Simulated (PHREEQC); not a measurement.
PHREEQC input (ion-association model, wateq4f.dat):

```
SOLUTION 1
  temp 25
  units mol/kgw
  pH 7 charge
  Cl 0.115
  Cu(2) 0.046
  S(6) 0.088
  Na 0.176
END
```

Output:

```
Initial solution 1.

-----------------------------Solution composition------------------------------

	Elements           Molality       Moles

	Cl                1.150e-01   1.150e-01
	Cu(2)             4.600e-02   4.600e-02
	Na                1.760e-01   1.760e-01
	S(6)              8.800e-02   8.800e-02

----------------------------Description of solution----------------------------

                                       pH  =   2.106      Charge balance
                                       pe  =   4.000
                        Activity of water  =   0.993
                 Ionic strength (mol/kgw)  =   3.053e-01
                       Mass of water (kg)  =   1.000e+00
                 Total alkalinity (eq/kg)  =  -2.300e-02
                       Temperature (°C)  =  25.00
                  Electrical balance (eq)  =  -6.939e-17
 Percent error, 100*(Cat-|An|)/(Cat+|An|)  =  -0.00
                               Iterations  =   9
                                  Total H  = 1.110354e+02
                                  Total O  = 5.585822e+01

----------------------------Distribution of species----------------------------

                                               Log       Log       Log    mole V
   Species          Molality    Activity  Molality  Activity     Gamma  cm³/mol

   H+              1.002e-02   7.835e-03    -1.999    -2.106    -0.107      0.00
   OH-             1.887e-12   1.269e-12   -11.724   -11.897    -0.172     (0)
   H2O             5.551e+01   9.931e-01     1.744    -0.003     0.000     18.07
Cl            1.150e-01
   Cl-             1.126e-01   7.652e-02    -0.948    -1.116    -0.168     (0)
   CuCl+           2.284e-03   1.569e-03    -2.641    -2.805    -0.163     (0)
   CuCl2           6.008e-05   6.446e-05    -4.221    -4.191     0.031     (0)
   CuCl3-          2.549e-08   1.750e-08    -7.594    -7.757    -0.163     (0)
   CuCl4-2         2.617e-11   6.711e-12   -10.582   -11.173    -0.591     (0)
Cu(2)         4.600e-02
   Cu+2            2.638e-02   7.616e-03    -1.579    -2.118    -0.540     (0)
   CuSO4           1.727e-02   1.853e-02    -1.763    -1.732     0.031     (0)
   CuCl+           2.284e-03   1.569e-03    -2.641    -2.805    -0.163     (0)
   CuCl2           6.008e-05   6.446e-05    -4.221    -4.191     0.031     (0)
   CuCl3-          2.549e-08   1.750e-08    -7.594    -7.757    -0.163     (0)
   CuOH+           1.406e-08   9.653e-09    -7.852    -8.015    -0.163     (0)
   Cu2(OH)2+2      1.411e-10   4.077e-11    -9.850   -10.390    -0.539     (0)
   CuCl4-2         2.617e-11   6.711e-12   -10.582   -11.173    -0.591     (0)
   Cu(OH)2         2.383e-12   2.556e-12   -11.623   -11.592     0.031     (0)
   Cu(OH)3-        2.663e-23   1.952e-23   -22.575   -22.709    -0.135     (0)
   Cu(OH)4-2       1.709e-33   4.937e-34   -32.767   -33.307    -0.539     (0)
H(0)          8.102e-16
   H2              4.051e-16   4.346e-16   -15.392   -15.362     0.031     (0)
Na            1.760e-01
   Na+             1.660e-01   1.202e-01    -0.780    -0.920    -0.140     (0)
   NaSO4-          9.962e-03   7.178e-03    -2.002    -2.144    -0.142     (0)
O(0)          0.000e+00
   O2              0.000e+00   0.000e+00   -61.693   -61.662     0.031     (0)
S(6)          8.800e-02
   SO4-2           4.779e-02   1.192e-02    -1.321    -1.924    -0.603     (0)
   CuSO4           1.727e-02   1.853e-02    -1.763    -1.732     0.031     (0)
   HSO4-           1.298e-02   9.078e-03    -1.887    -2.042    -0.155     (0)
   NaSO4-          9.962e-03   7.178e-03    -2.002    -2.144    -0.142     (0)

------------------------------Saturation indices-------------------------------

  Phase               SI** log IAP   log K(298 K,   1 atm)

  Antlerite        -8.16      0.13    8.29  Cu3(OH)4SO4
  Atacamite        -6.38      0.96    7.34  Cu2(OH)3Cl
  Brochantite     -13.12      2.22   15.34  Cu4(OH)6SO4
  Chalcanthite     -1.42     -4.06   -2.64  CuSO4:5H2O
  Cu(OH)2          -6.55      2.09    8.64  Cu(OH)2
  CuOCuSO4        -13.48     -1.95   11.53  CuO:CuSO4
  CuSO4            -7.05     -4.04    3.01  CuSO4
  H2(g)           -12.21    -15.36   -3.15  H2
  H2O(g)           -1.51     -0.00    1.51  H2O
  Halite           -3.62     -2.04    1.58  NaCl
  Langite         -14.57      2.22   16.79  Cu4(OH)6SO4:H2O
  Melanothallite   -8.08     -4.35    3.73  CuCl2
  Mirabilite       -2.68     -3.79   -1.11  Na2SO4:10H2O
  O2(g)           -58.77    -61.66   -2.89  O2
  Tenorite         -5.53      2.09    7.62  CuO
  Thenardite       -3.59     -3.76   -0.18  Na2SO4

**For a gas, SI = log10(fugacity). Fugacity = pressure * phi / 1 atm.
  For ideal gases, phi = 1.
```

No solid was allowed to form. Species that the database lacks are ignored. Rows of some solids may be left out of the saturation table. The pe isn't typed and stays at its default of 4, so the indices of metals, sulfur and redox gases mean little.
